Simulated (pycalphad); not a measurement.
# Effect of Cu content in Al-Si-Cu

CALPHAD calculation (pycalphad, COST 507 light-alloy database (1999)), 1 atm. The data set is of 1999 and partly superseded. The system is extrapolated from its subsystems; higher-order compounds may be missing. Amounts are mole fractions of atoms.

| alloy | liquidus (K) | first solid | solidus (K) | phases at 500 K |
|---|---|---|---|---|
| Al-3.49Si-2.42Cu (at.%) | 897 | FCC_A1 | 785 | FCC_A1 0.89, ALCU_THETA 0.07, DIAMOND_A4 0.03 |
| Al-3.49Si-4.83Cu (at.%) | 882 | FCC_A1 | 785 | FCC_A1 0.82, ALCU_THETA 0.14, DIAMOND_A4 0.03 |
| Al-3.49Si-7.25Cu (at.%) | 868 | FCC_A1 | 785 | FCC_A1 0.75, ALCU_THETA 0.22, DIAMOND_A4 0.03 |
| Al-3.49Si-9.67Cu (at.%) | 852 | FCC_A1 | 785 | FCC_A1 0.68, ALCU_THETA 0.29, DIAMOND_A4 0.03 |
| Al-3.49Si-14.5Cu (at.%) | … | FCC_A1 | 785 | … |

Problem. Fill in the missing entries.

Solution. 
- Al-3.49Si-14.5Cu (at.%), liquidus (K): 819
- Al-3.49Si-14.5Cu (at.%), phases at 500 K: FCC_A1 0.53, ALCU_THETA 0.43, DIAMOND_A4 0.03

Database names, with the compositions (at.%) that they take in these runs: ALCU_THETA: Al 67 Cu 32. FCC_A1 is fcc; DIAMOND_A4 is diamond (Si).
